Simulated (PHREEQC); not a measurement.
Consider water at 25 °C with 6.8 mmol/kgw HBr, 33 mmol/kgw FeCl3 and 0.18 mmol/kgw CuCl2. Closed to the air; pH follows from the charge balance.

The numbers come from PHREEQC with the ion-association model, phreeqc.dat.

Question: Give the saturation index SI = log(IAP/K) of Fe(OH)3(a) (Fe(OH)3), Goethite (FeOOH), Hematite (Fe2O3), before anything precipitates. Which could form?

Answer: Fe(OH)3(a) -1.88; Goethite +4.01; Hematite +10.03. Supersaturated: Goethite, Hematite. (pH 1.92.)

A positive SI says that a solid can form, not how fast.
